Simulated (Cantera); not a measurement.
**Thermodynamics of nitride etching, feed AlN + H₂O**

Feed: 1 mol AlN, a varied amount of H₂O, held at 12.0 mbar.

Method: chemical equilibrium by Gibbs-energy minimisation in Cantera with the NASA 1993 tables (ideal gas, pure condensed phases). Candidate condensed phases: Al, AlN, Al₂O₃, H₂O; 35 gas species. Mutual solubility and eutectic melting of coexisting phases are not modelled. Condensed phases not in the tables: aluminium oxynitride. Kinetics and transport are ignored.

Q: Map the stable condensed phases over T = 1173, 1248, 1323, 1398, 1473, 1548, 1623, 1698, 1773, 1848, 1923, 1998, 2073, 2148 K and n(H₂O) in mol = 0.41, 0.58, 0.76, 0.93, 1.1, 1.3, 1.4, 1.6, 1.8, 2, 2.1, 2.3, 2.5.

A: 
```
T in K \ n(H₂O) in mol
         0.41 0.58 0.76 0.93  1.1  1.3  1.4  1.6  1.8    2  2.1  2.3  2.5
   2148     A    A    A    A    A    A    A    A    A    A    A    A    A
   2073     B    B    A    A    A    A    A    A    A    A    A    A    A
   1998     B    B    B    B    B    B    A    A    A    A    A    A    A
   1923     B    B    B    B    B    B    B    A    A    A    A    A    A
   1848     B    B    B    B    B    B    B    A    A    A    A    A    A
   1773     B    B    B    B    B    B    B    A    A    A    A    A    A
   1698     B    B    B    B    B    B    B    A    A    A    A    A    A
   1623     B    B    B    B    B    B    B    A    A    A    A    A    A
   1548     B    B    B    B    B    B    B    A    A    A    A    A    A
   1473     B    B    B    B    B    B    B    A    A    A    A    A    A
   1398     B    B    B    B    B    B    B    A    A    A    A    A    A
   1323     B    B    B    B    B    B    B    A    A    A    A    A    A
   1248     B    B    B    B    B    B    B    A    A    A    A    A    A
   1173     B    B    B    B    B    B    B    A    A    A    A    A    A
```
A: Al₂O₃; B: AlN + Al₂O₃.
